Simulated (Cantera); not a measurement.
# Dilute partial oxidation

An isothermal, constant-pressure homogeneous reactor starts with 0.446 % C₂H₆, 0.397 % O₂, 99.2 % N₂, at 1275 K and 435 Torr.

Cantera simulation using GRI-Mech 3.0 (53 species, 325 reactions); the numbers are that mechanism's predictions, not measurements.

```csv
t (s),x C₂H₆,x O₂,x CH₂O,x CH₂CO,x NO,x CO₂,x NO₂
5.00e-5,0.00446,0.00397,1.32e-9,<1e-12,<1e-12,3.26e-12,<1e-12
0.000123,0.00446,0.00397,8.74e-9,3.35e-12,<1e-12,9.43e-11,<1e-12
0.000302,0.00444,0.00397,1.10e-7,7.15e-10,<1e-12,3.10e-9,<1e-12
0.000743,0.00430,0.00395,2.99e-6,1.49e-7,4.88e-12,9.94e-8,<1e-12
0.00183,0.00354,0.00388,2.28e-5,5.78e-6,1.12e-10,1.23e-6,<1e-12
0.00449,0.00172,0.00353,5.02e-5,6.41e-5,9.08e-10,8.15e-6,4.42e-12
0.0110,9.86e-5,0.00188,2.26e-5,0.000123,1.51e-8,8.71e-5,1.34e-11
0.0272,2.37e-5,0.000736,4.37e-6,3.62e-5,2.44e-8,0.000178,8.37e-12
0.0668,1.05e-5,0.000342,1.27e-6,1.69e-5,2.00e-8,0.000215,4.90e-12
0.164,4.90e-6,0.000163,4.47e-7,9.08e-6,1.52e-8,0.000236,3.00e-12
0.404,2.20e-6,7.50e-5,1.70e-7,4.59e-6,1.21e-8,0.000252,1.79e-12
0.993,9.02e-7,3.18e-5,6.41e-8,2.02e-6,1.02e-8,0.000267,<1e-12
2.44,3.32e-7,1.20e-5,2.27e-8,7.49e-7,9.10e-9,0.000281,<1e-12
6.00,1.22e-7,3.73e-6,7.10e-9,2.45e-7,8.31e-9,0.000297,<1e-12
```
x: mole fraction; the columns are a selection and need not sum to one.

Equilibrium at this temperature and pressure: C₂H₆ 8.23e-11, O₂ <1e-12, CH₂O 2.73e-11, CH₂CO 4.12e-11, NO <1e-12, CO₂ 7.11e-9, NO₂ <1e-12 (gas phase only).
